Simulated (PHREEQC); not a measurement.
PHREEQC input (Pitzer model, pitzer.dat):

```
SOLUTION 1
  temp 45
  units mol/kgw
  pH 7 charge
  C(4) 0.0039
  K 0.0039
  Na 0.096
END
```

Output (species under 1e-12 mol/kgw left out):

```
Initial solution 1.

-----------------------------Solution composition------------------------------

	Elements           Molality       Moles

	C(4)              3.900e-03   3.900e-03
	K                 3.900e-03   3.900e-03
	Na                9.600e-02   9.600e-02

----------------------------Description of solution----------------------------

                                       pH  =  12.245      Charge balance
                                       pe  =   4.000
    Specific Conductance (µS/cm,  45°C)  = 29340
                        Density (g/cm³)  =   0.99463
                               Volume (L)  =   1.00959
                        Activity of water  =   0.997
                 Ionic strength (mol/kgw)  =   1.038e-01
                       Mass of water (kg)  =   1.000e+00
                 Total alkalinity (eq/kg)  =   9.990e-02
                       Total CO2 (mol/kg)  =   3.900e-03
                       Temperature (°C)  =  45.00
                  Electrical balance (eq)  =  -2.936e-10
 Percent error, 100*(Cat-|An|)/(Cat+|An|)  =  -0.00
                               Iterations  =  14
                         Gamma iterations  =   3
                      Osmotic coefficient  =   0.92502
                         Density of water  =   0.99021
                                  Total H  = 1.111046e+02
                                  Total O  = 5.561003e+01

----------------------------Distribution of species----------------------------

                                                    MacInnes  MacInnes
                                MacInnes       Log       Log       Log    mole V
   Species          Molality    Activity  Molality  Activity     Gamma  cm³/mol

   OH-             9.211e-02   7.068e-02    -1.036    -1.151    -0.115     -3.33
   H2O             5.551e+01   9.967e-01     1.744    -0.001     0.000     18.19
C(4)          3.900e-03
   CO3-2           3.887e-03   1.260e-03    -2.410    -2.900    -0.489     -1.51
   HCO3-           1.345e-05   1.152e-05    -4.871    -4.938    -0.067     26.14
   CO2             1.230e-11   1.250e-11   -10.910   -10.903     0.007     35.41
K             3.900e-03
   K+              3.900e-03   3.033e-03    -2.409    -2.518    -0.109      9.76
Na            9.600e-02
   Na+             9.600e-02   7.375e-02    -1.018    -1.132    -0.115     -0.30

------------------------------Saturation indices-------------------------------

  Phase               SI** log IAP   log K(318 K,   1 atm)

  CO2(g)           -9.23    -10.90   -1.67  CO2
  H2O(g)           -1.03     -0.00    1.03  H2O
  Kalicinite       -7.72    -17.66   -9.94  KHCO3
  Nahcolite        -5.53    -16.28  -10.74  NaHCO3
  Natron           -4.35     -5.18   -0.82  Na2CO3:10H2O
  Trona           -10.06    -21.44  -11.38  Na3H(CO3)2:2H2O

**For a gas, SI = log10(fugacity). Fugacity = pressure * phi / 1 atm.
  For ideal gases, phi = 1.
```

Precipitation was switched off in this run. Constants without temperature data keep their 25 °C values here. Rows of some solids may be left out of the saturation table. The pe isn't typed and stays at its default of 4, so the indices of metals, sulfur and redox gases mean little. Solids whose constants lack an enthalpy keep their 25 °C log K in the table.
